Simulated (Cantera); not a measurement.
Thermodynamics of sublimation and decomposition of ceramics, feed SiC + Si + H2

A closed system holds: 1 mol SiC, 0.0019 mol Si, 4.3 mol H2.

Cantera equilibrium calculation (NASA polynomials, part measured and part estimated; ideal gas, pure solids and liquids). Candidate condensed phases: C, C6H6, C7H8, C8H18, Si, SiC; 87 gas species. Mutual solubility and eutectic melting of coexisting phases are not modelled. The numbers say what is thermodynamically allowed, not how fast it happens.

Stable condensed phases:

```
T in °C \ P in Pa
               1      10     100    1000   10000  100000 1000000
   2550        A       A       A       A       B       C       D
   2500        A       A       A       B       B       C       D
   2450        A       A       A       B       E       C       D
   2400        A       A       B       B       E       C       D
   2350        A       A       B       B       E       C       D
   2300        A       A       B       B       C       C       D
   2250        A       B       B       B       C       C       D
   2200        A       B       B       E       C       C       D
   2150        B       B       B       E       C       C       D
   2100        B       B       B       E       C       C       D
   2050        B       B       B       E       C       C       D
   2000        B       B       E       E       C       C       D
   1950        B       B       E       C       C       C       D
```

A: gas only; B: C; C: SiC; D: Si + SiC; E: C + SiC.
